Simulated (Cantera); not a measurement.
Predominance diagram of Fe at 1700 K against the partial pressures of O2 and S2 (log10, bar). Source: NASA polynomial tables (part measured, part estimated), evaluated in Cantera. Candidates: Fe(δ), FeO(l), FeS(l), Fe2O3(s), Fe3O4(s). Only these pure phases compete in this equilibrium. FeO, FeS: taken at fixed stoichiometry.

Question: Which phase is stable at these pairs, and which metal-bearing vapour leads over it? (-12.8, -8.5); (-8.2, -1.5); (-9.3, 0); (-21, -8.5); (-9.3, -3.8); (-2.3, -10); (-12.8, -9.2)

Answer: 
| log p(O2) | log p(S2) | phase | chief vapour | log p (bar) |
|---|---|---|---|---|
| -12.8 | -8.5 | Fe(δ) | Fe | -5.2 |
| -8.2 | -1.5 | FeS(l) | Fe | -6.3 |
| -9.3 | 0 | FeS(l) | Fe | -7.1 |
| -21 | -8.5 | Fe(δ) | Fe | -5.2 |
| -9.3 | -3.8 | FeO(l) | Fe | -5.6 |
| -2.3 | -10 | Fe3O4(s) | FeO | -8.1 |
| -12.8 | -9.2 | Fe(δ) | Fe | -5.2 |
